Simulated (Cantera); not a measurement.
# Reactions in the system N-Nb-O

Cantera with NASA thermochemical tables; ideal gases at 1 bar, condensed phases pure. Values are per mole of reaction as written; species without (g) are pure solids or liquids, kept so even where they would boil at 1 bar. NbO: taken at fixed stoichiometry.

4 Nb + 2 NO₂(g) → N₂(g) + 4 NbO

```
T (K)  ΔH° (kJ)  ΔS° (J/K)  ΔG° (kJ)  log10 K  condensed phases
-----  --------  ---------  --------  -------  ----------------
300     -1747.0     -250.3   -1671.9   291.10     Nb(s), NbO(s)
2773    -1458.9      -85.8   -1221.0    23.00     Nb(l), NbO(l)
2823    -1457.2      -85.2   -1216.7    22.51     Nb(l), NbO(l)
2873    -1455.6      -84.6   -1212.4    22.04     Nb(l), NbO(l)
2923    -1454.0      -84.1   -1208.2    21.59     Nb(l), NbO(l)
2973    -1452.4      -83.5   -1204.0    21.15     Nb(l), NbO(l)
```

NO₂(g) + 2 Nb → N(g) + 2 NbO

| T (K) | ΔH° (kJ) | ΔS° (J/K) | ΔG° (kJ) | log10 K | condensed phases |
|---|---|---|---|---|---|
| 300 | -400.8 | -67.6 | -380.5 | 66.25 | Nb(s), NbO(s) |
| 2773 | -247.5 | 24.8 | -316.2 | 5.96 | Nb(l), NbO(l) |
| 2823 | -246.5 | 25.1 | -317.4 | 5.87 | Nb(l), NbO(l) |
| 2873 | -245.6 | 25.4 | -318.7 | 5.79 | Nb(l), NbO(l) |
| 2923 | -244.7 | 25.8 | -320.0 | 5.72 | Nb(l), NbO(l) |
| 2973 | -243.7 | 26.1 | -321.3 | 5.64 | Nb(l), NbO(l) |
